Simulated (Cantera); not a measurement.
Standard-state values (1 bar) from the NASA 1993 polynomials, evaluated with Cantera. Values are per mole of reaction as written; species without (g) are pure solids or liquids, kept so even where they would boil at 1 bar. VN, VO: taken at fixed stoichiometry.

Between 300 and 1398 K, where is each reaction favourable under standard conditions?
- NH3(g) + NO(g) + 2 VO ⇌ 3 OH(g) + 2 VN


- NH3(g) + NO(g) + 2 VO ⇌ 3 OH(g) + 2 VN: ΔG° is 459 kJ at 300 K and 298 kJ at 1398 K; it stays positive (K < 1). ΔH° is 495 kJ and ΔS° 141 J/K at 1398 K.
